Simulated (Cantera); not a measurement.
Input: 1 mol Fe, a varied amount of H2S, 1.1 mol CO, held at 1.33 mbar.

Method: chemical equilibrium by Gibbs-energy minimisation in Cantera with the NASA 1993 tables (ideal gas, pure condensed phases). Candidate condensed phases: C, C6H6, C7H8, C8H18, Fe, Fe(CO)5, FeO, Fe(OH)2, Fe(OH)3, FeS, FeSO4, FeS2, Fe2O3, Fe2(SO4)3, Fe3O4, H2O, H2SO4, S; 127 gas species. Metal and sulfide melt together well below either melting point, which pure phases cannot show. Mutual solubility and eutectic melting of coexisting phases are not modelled. FeS: taken at fixed stoichiometry. Equilibrium is a limit: real reactors are often held back by kinetics, nucleation or transport.

What condenses at these points (T in °C, n(H2S) in mol): (1052, 0.14); (977, 0.029); (1052, 0.36); (1352, 0.084); (1652, 0.53)?


```tsv
T (°C)	n(H2S) in mol	condensed phases	Fe condensed (%)
1052	0.14	Fe + FeS	100.0
977	0.029	Fe + FeS	100.0
1052	0.36	Fe + FeS	100.0
1352	0.084	Fe	99.8
1652	0.53	Fe	75.3
```
